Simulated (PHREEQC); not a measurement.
PHREEQC input (ion-association model, wateq4f.dat):

```
SOLUTION 1
  temp 25
  units mmol/kgw
  pH 7 charge
  As(5) 5.1
  Na 10.2
END
```

Output (species under 1e-08 mol/kgw left out):

```
Initial solution 1.

-----------------------------Solution composition------------------------------

	Elements           Molality       Moles

	As(5)             5.100e-03   5.100e-03
	Na                1.020e-02   1.020e-02

----------------------------Description of solution----------------------------

                                       pH  =   9.096      Charge balance
                                       pe  =   4.000
                        Activity of water  =   1.000
                 Ionic strength (mol/kgw)  =   1.531e-02
                       Mass of water (kg)  =   1.000e+00
                 Total alkalinity (eq/kg)  =   5.100e-03
                       Temperature (°C)  =  25.00
                  Electrical balance (eq)  =   1.735e-13
 Percent error, 100*(Cat-|An|)/(Cat+|An|)  =   0.00
                               Iterations  =   7
                                  Total H  = 1.110176e+02
                                  Total O  = 5.552663e+01

----------------------------Distribution of species----------------------------

                                               Log       Log       Log    mole V
   Species          Molality    Activity  Molality  Activity     Gamma  cm³/mol

   OH-             1.416e-05   1.247e-05    -4.849    -4.904    -0.055     (0)
   H2O             5.551e+01   9.997e-01     1.744    -0.000     0.000     18.07
As(5)         5.100e-03
   HAsO4-2         5.034e-03   3.066e-03    -2.298    -2.513    -0.215     (0)
   H2AsO4-         4.026e-05   3.557e-05    -4.395    -4.449    -0.054     (0)
   AsO4-3          2.609e-05   8.554e-06    -4.583    -5.068    -0.484     (0)
Na            1.020e-02
   Na+             1.020e-02   9.025e-03    -1.991    -2.045    -0.053     (0)

------------------------------Saturation indices-------------------------------

  Phase               SI** log IAP   log K(298 K,   1 atm)

  As2O5(cr)       -30.72    -22.49    8.23  As2O5
  H2(g)           -26.19    -29.34   -3.15  H2
  H2O(g)           -1.51     -0.00    1.51  H2O
  O2(g)           -30.81    -33.70   -2.89  O2

**For a gas, SI = log10(fugacity). Fugacity = pressure * phi / 1 atm.
  For ideal gases, phi = 1.
```

No solid was allowed to form. Species that the database lacks are ignored. Rows of some solids may be left out of the saturation table. The pe isn't typed and stays at its default of 4, so the indices of metals, sulfur and redox gases mean little.
